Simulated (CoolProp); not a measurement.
A single-stage vapour-compression cycle with the fluid: evaporating at 248.15 K (dew point), condensing at 278.15 K (bubble point), superheat 10 K, subcooling 8 K, compressor efficiency 0.6, no pressure losses. The same conditions are run with several fluids, on thermodynamics alone (safety and materials aside).

Computed with CoolProp (reference Helmholtz-energy equation of state of each fluid (CHF3 (R23): Penoncello 2003; hydrogen sulfide: Lemmon 2006; R1234yf: Lemmon 2022; R1132(E): Akasaka 2024; C2F6 (R116): Lemmon 2006; R125: Lemmon 2005)).

```json
[
 {"fluid": "CHF3 (R23)", "cooling COP": "4.02", "pressure ratio": "2.40", "discharge temperature (K)": "[?]", "refrigerating effect (kJ/kg)": "[?]", "volumetric capacity (kJ/m³)": "7350"},
 {"fluid": "hydrogen sulfide", "cooling COP": "4.40", "pressure ratio": "[?]", "discharge temperature (K)": "365.9", "refrigerating effect (kJ/kg)": "467", "volumetric capacity (kJ/m³)": "[?]"},
 {"fluid": "R1234yf", "cooling COP": "4.64", "pressure ratio": "3.04", "discharge temperature (K)": "302.0", "refrigerating effect (kJ/kg)": "159", "volumetric capacity (kJ/m³)": "1090"},
 {"fluid": "R1132(E)", "cooling COP": "4.50", "pressure ratio": "2.76", "discharge temperature (K)": "[?]", "refrigerating effect (kJ/kg)": "253", "volumetric capacity (kJ/m³)": "2780"},
 {"fluid": "C2F6 (R116)", "cooling COP": "[?]", "pressure ratio": "2.34", "discharge temperature (K)": "294.3", "refrigerating effect (kJ/kg)": "[?]", "volumetric capacity (kJ/m³)": "4860"},
 {"fluid": "R125", "cooling COP": "4.53", "pressure ratio": "2.81", "discharge temperature (K)": "302.4", "refrigerating effect (kJ/kg)": "132", "volumetric capacity (kJ/m³)": "[?]"}
]
```

### Question
Complete the blanks.

### Answer

- CHF3 (R23), discharge temperature (K): 321.4
- CHF3 (R23), refrigerating effect (kJ/kg): 156
- hydrogen sulfide, pressure ratio: 2.60
- hydrogen sulfide, volumetric capacity (kJ/m³): 3600
- R1132(E), discharge temperature (K): 323.8
- C2F6 (R116), cooling COP: 3.96
- C2F6 (R116), refrigerating effect (kJ/kg): 69.4
- R125, volumetric capacity (kJ/m³): 2220
